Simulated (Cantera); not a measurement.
A perfectly stirred reactor is fed with 3.91 % C₂H₄, 20.2 % O₂, 75.9 % N₂, at 5.00 bar; it is adiabatic with a 675 K inlet, and is followed from long to short residence time, starting on the burning branch (τ in s: 0.33, 0.13, 0.047, 0.018, 0.0067, 0.0025, 0.00096, 0.00036, 0.00014, 5.1e-05, 1.9e-05, 7.3e-06).

Cantera simulation using GRI-Mech 3.0 (53 species, 325 reactions); the numbers are that mechanism's predictions, not measurements. GRI-Mech 3.0 was tuned for natural gas; its chemistry of ethylene as a main component is partial and can be far from experiment.

Q: Predict: blow-out, bracketed by the residence times tried; x(C₂H₄) at τ = 0.330 s; x(O₂) at τ = 0.330 s; x(NO₂) at τ = 0.330 s; x(CH₃) at τ = 0.330 s; x(OH) at τ = 0.330 s; x(C₂H₄) at τ = 0.960 ms; x(O₂) at τ = 0.960 ms; x(NO₂) at τ = 0.960 ms; x(CH₃) at τ = 0.960 ms; x(OH) at τ = 0.960 ms.

A: 
| Quantity | Value |
|---|---|
| blow-out, bracketed by the residence times tried | burning at 19.0 µs, out at 7.30 µs |
| x(C₂H₄) at τ = 0.330 s | 2.73e-7 |
| x(O₂) at τ = 0.330 s | 0.0837 |
| x(NO₂) at τ = 0.330 s | 3.83e-6 |
| x(CH₃) at τ = 0.330 s | 1.53e-8 |
| x(OH) at τ = 0.330 s | 0.00132 |
| x(C₂H₄) at τ = 0.960 ms | 2.92e-5 |
| x(O₂) at τ = 0.960 ms | 0.0853 |
| x(NO₂) at τ = 0.960 ms | 2.29e-7 |
| x(CH₃) at τ = 0.960 ms | 2.73e-6 |
| x(OH) at τ = 0.960 ms | 0.00315 |
